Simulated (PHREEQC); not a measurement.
## Cooling-tower water: speciation

A made-up water analysis in mmol/kgw, 20 °C, pH 6.37, pe -0.8: Na 3.59; K 0.711; Ca 4.65; Mg 3.17; Cl 4.34; S(6) 1.22; Alkalinity (meq/kgw) 13.1; Mn(2) 0.283; Li 0.154; Br 0.00622; B 0.6; Si 0.019.

Valence states are taken as typed.

All values are PHREEQC results (ion-association model, phreeqc.dat), not measurements.

**Question.** Give the saturation index SI = log(IAP/K) of Rhodochrosite (MnCO3), Gypsum (CaSO4:2H2O), SiO2(a) (SiO2), Quartz (SiO2), before anything precipitates. Which could form?

**Answer.** Rhodochrosite +1.10; Gypsum -1.38; SiO2(a) -1.96; Quartz -0.66. Supersaturated: Rhodochrosite. (pH 6.37.)
